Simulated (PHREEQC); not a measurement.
Predominance of As at 25 °C: total As 5e-07 mol/kgw, Br 0.01, F 0.0078, in an inert sodium salt; pH is set by adding NaOH or an inert acid, and the ionic strength runs from 0.15 to 0.30 mol/kgw over the map. No CO2 enters from the air. The second axis is pe, inside the stability field of water, with full redox equilibrium. The run lets Arsenolite, As_native precipitate or redissolve, and no other solid.  Each point names the form that holds most of the As.

The numbers come from PHREEQC with the ion-association model, wateq4f.dat.

Question: Which form predominates at each of these points? (1) pH 9, pe -1 (Eh -0.06 V); (2) pH 1, pe 13 (Eh 0.77 V); (3) pH 5, pe 9 (Eh 0.53 V); (4) pH 1, pe 2 (Eh 0.12 V); (5) pH 1, pe 15 (Eh 0.89 V); (6) pH 4, pe 8 (Eh 0.47 V); (7) pH 3, pe 1 (Eh 0.06 V).

Answer: (1) HAsO4-2; (2) H3AsO4 (aq); (3) H2AsO4-; (4) H3AsO3 (aq); (5) H3AsO4 (aq); (6) H2AsO4-; (7) H3AsO3 (aq).

Phases and species missing from the database can't appear, and slow reactions may keep a real system off this map.  Bromine and chlorine redox is not in the database.
